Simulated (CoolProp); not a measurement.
The numbers come from the reference Helmholtz-energy equation of state, Akasaka 2012 in CoolProp.

Question: For CF3OCH3 (HFE-143m), give the phase and the density (kg/m³), cv (kJ/(kg K)), speed of sound (m/s), expansivity (1/kK) at 353.7 K and 14.7 bar; 391.6 K and 14.7 bar; 420 K and 14.7 bar.

Answer: 
- 353.7 K and 14.7 bar: gas; density 64.2, cv 1.01, speed of sound 146, expansivity 6.50
- 391.6 K and 14.7 bar: gas; density 52.7, cv 1.03, speed of sound 166, expansivity 4.30
- 420 K and 14.7 bar: gas; density 47.2, cv 1.06, speed of sound 177, expansivity 3.53
